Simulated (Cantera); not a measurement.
Cantera run, input and output.

```python
import numpy as np
import cantera as ct

gas = ct.Solution("gri30.yaml")
gas.TPX = 1398, 101325, {'C2H6': 0.0097, 'O2': 0.015, 'N2': 1}
reactor = ct.IdealGasConstPressureReactor(gas, energy="off", clone=False)
net = ct.ReactorNet([reactor])
net.rtol, net.atol = 1e-08, 1e-18
show = ['C2H6', 'O2', 'CH2CO', 'O', 'CH3']
times = np.geomspace(0.0001, 50, 9)

steps = ct.SolutionArray(gas, extra=["t"])
rows = []
print(f"{'t/s':>10s}{'T/K':>9s}{'P/Pa':>11s}" + "".join(f"{s:>11s}" for s in show))
for t in times:
    while net.time < t:
        t_next = net.step()
        steps.append(gas.state, t=t_next)
    rows.append([np.interp(t, steps.t, y) for y in (steps.T, steps.P, *steps(*show).X.T)])
    print(f"{t:10.3e}{rows[-1][0]:9.1f}{rows[-1][1]:11.4g}" + "".join(f"{x:11.3e}" for x in rows[-1][2:]))
rate = np.gradient(steps.T, steps.t)
print("integrator steps:", len(steps.t))
if steps.T.max() > steps.T[0] + 200:
    print(f"time of steepest temperature rise: {steps.t[rate.argmax()]:.4e} s")
gas.TPX = 1398, 101325, {'C2H6': 0.0097, 'O2': 0.015, 'N2': 1}
gas.equilibrate("TP")
print(f"equilibrium (TP): T = {gas.T:.1f} K  " + "  ".join(f"{s} {gas[s].X[0]:.3e}" for s in show))
```

It prints:

```
       t/s      T/K       P/Pa       C2H6         O2      CH2CO          O        CH3
 1.000e-04   1398.0  1.013e+05  8.956e-03  1.457e-02  7.784e-07  7.570e-07  1.349e-04
 5.157e-04   1398.0  1.013e+05  2.544e-03  1.231e-02  3.061e-04  4.152e-06  2.528e-04
 2.659e-03   1398.0  1.013e+05  3.677e-05  2.146e-03  5.889e-05  1.009e-06  7.421e-05
 1.371e-02   1398.0  1.013e+05  9.108e-06  4.542e-04  1.827e-05  5.406e-08  1.786e-05
 7.071e-02   1398.0  1.013e+05  1.807e-06  9.406e-05  5.171e-06  2.805e-09  4.549e-06
 3.646e-01   1398.0  1.013e+05  2.685e-07  1.352e-05  7.876e-07  1.139e-10  1.286e-06
 1.880e+00   1398.0  1.013e+05  1.079e-07  2.328e-07  2.214e-07  1.331e-12  7.617e-07
 9.696e+00   1398.0  1.013e+05  9.278e-08  4.897e-14  1.859e-07  1.274e-13  7.072e-07
 5.000e+01   1398.0  1.013e+05  7.339e-08  4.069e-14  1.548e-07  1.215e-13  6.299e-07
integrator steps: 2243
equilibrium (TP): T = 1398.0 K  C2H6 9.506e-21  O2 2.568e-14  CH2CO 1.803e-15  O 1.470e-13  CH3 1.966e-13
```

Detailed kinetics in Cantera: GRI-Mech 3.0 (53 species, 325 reactions).
